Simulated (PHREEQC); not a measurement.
PHREEQC input (ion-association model, phreeqc.dat):

```
SOLUTION 1
  temp 25
  units mmol/kgw
  pH 7 charge
  Cl 0.32
  Na 0.32
END
USE solution 1
INCREMENTAL_REACTIONS true
KINETICS 1
  Quartz
    -formula SiO2
    -m0 1.8
    -parms 0.57 1.5
  -steps 250000 250000 250000 250000 250000 250000 250000 250000 250000 250000 250000 250000 250000 250000 250000 250000
  -cvode true
EQUILIBRIUM_PHASES 1
  Halite 0 0
  O2(g) -0.68 10
SELECTED_OUTPUT 1
  -reset false
  -pH true
  -pe true
  -ionic_strength true
  -water true
  -kinetic_reactants Quartz
  -totals Cl Na Si
  -molalities H+ Na+ H4SiO4 Cl- OH- O2 NaOH H3SiO4- H2SiO4-2
  -equilibrium_phases Halite
  -saturation_indices Quartz
PRINT
  -reset false
END
```

Selected output (columns that matter, 16 of 16 rows; time (s) added in front):

```
time (s)	pH	Si	m_H+	m_H4SiO4	m_OH-	si_Quartz	dk_Quartz
250000	6.9972	7.8176e-09	1.0267e-07	7.8059e-09	1.0266e-07	-4.1271	-7.8176e-09
500000	6.9972	1.5635e-08	1.0268e-07	1.5611e-08	1.0265e-07	-3.8261	-7.817e-09
750000	6.9972	2.3451e-08	1.0268e-07	2.3416e-08	1.0265e-07	-3.65	-7.8164e-09
1e+06	6.9971	3.1267e-08	1.0269e-07	3.122e-08	1.0264e-07	-3.5251	-7.8159e-09
1.25e+06	6.9971	3.9082e-08	1.0269e-07	3.9024e-08	1.0264e-07	-3.4282	-7.8153e-09
1.5e+06	6.9971	4.6897e-08	1.027e-07	4.6827e-08	1.0263e-07	-3.3491	-7.8147e-09
1.75e+06	6.9971	5.4711e-08	1.0271e-07	5.4629e-08	1.0262e-07	-3.2821	-7.8141e-09
2e+06	6.997	6.2525e-08	1.0271e-07	6.2431e-08	1.0262e-07	-3.2241	-7.8135e-09
2.25e+06	6.997	7.0337e-08	1.0272e-07	7.0233e-08	1.0261e-07	-3.173	-7.8129e-09
2.5e+06	6.997	7.815e-08	1.0272e-07	7.8033e-08	1.0261e-07	-3.1273	-7.8124e-09
2.75e+06	6.997	8.5962e-08	1.0273e-07	8.5833e-08	1.026e-07	-3.0859	-7.8118e-09
3e+06	6.997	9.3773e-08	1.0274e-07	9.3633e-08	1.026e-07	-3.0481	-7.8112e-09
3.25e+06	6.9969	1.0158e-07	1.0274e-07	1.0143e-07	1.0259e-07	-3.0134	-7.8106e-09
3.5e+06	6.9969	1.0939e-07	1.0275e-07	1.0923e-07	1.0258e-07	-2.9812	-7.81e-09
3.75e+06	6.9969	1.172e-07	1.0275e-07	1.1703e-07	1.0258e-07	-2.9513	-7.8094e-09
4e+06	6.9969	1.2501e-07	1.0276e-07	1.2483e-07	1.0257e-07	-2.9232	-7.8089e-09
```
